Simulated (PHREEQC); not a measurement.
**Brackish or sea water: speciation**

Synthetic water in mmol/kgw, 25 °C, pH 6.3:

```tsv
constituent	mmol/kgw
Na	92.5
K	4.95
Ca	2.13
Mg	6.81
Cl	112
S(6)	0.356
Alkalinity (meq/kgw)	0.0129
B	1.86
Ba	0.02
Sr	1.1
```

Valence states are taken as typed.

Model: Pitzer model, pitzer.dat, run in PHREEQC.

Precipitation was switched off in this run.

Estimate the specific conductance, density.

specific conductance 11900 µS/cm; density 1.002 g/cm³.

In which forms is C present?

HCO3- 53 %, CO2 47 % of the C.

Examples of supersaturated solids here: Barite. Others may be too.
